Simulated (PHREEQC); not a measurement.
Predominance of Ca at 25 °C: total Ca 8e-05 mol/kgw, Cl 0.023, in an inert sodium salt; pH is set by adding NaOH or an inert acid, and the ionic strength runs from 0.071 to 0.49 mol/kgw over the map. No CO2 enters from the air. The second axis is log10 of total P in mol/kgw; Ca is present as Ca, under 0.21 atm of O2. Only these solids could form: Portlandite, Hydroxyapatite.  Each point names the form that holds most of the Ca.

All values are PHREEQC results (ion-association model, wateq4f.dat), not measurements.

```
log total P | pH from 2 to 12 in steps of 0.62
  -1.2 | aaaaaaaacbbbbbbbb
 -1.53 | aaaaaaaaabbbbbbbb
 -1.87 | aaaaaaaaabbbbbbbb
  -2.2 | aaaaaaaaabbbbbbbb
 -2.53 | aaaaaaaaabbbbbbbb
 -2.87 | aaaaaaaaaabbbbbbb
  -3.2 | aaaaaaaaaabbbbbbb
 -3.53 | aaaaaaaaaabbbbbbb
 -3.87 | aaaaaaaaaaabbbbbb
  -4.2 | aaaaaaaaaaabbbbbb
 -4.53 | aaaaaaaaaaaabbbbb
 -4.87 | aaaaaaaaaaaaaaaaa
  -5.2 | aaaaaaaaaaaaaaaaa
```

Key: a = Ca+2, b = Hydroxyapatite (solid), c = CaHPO4 (aq).

Phases and species missing from the database can't appear, and slow reactions may keep a real system off this map. H3PO4, which wateq4f.dat lacks, is added to it with the constant of phreeqc.dat.
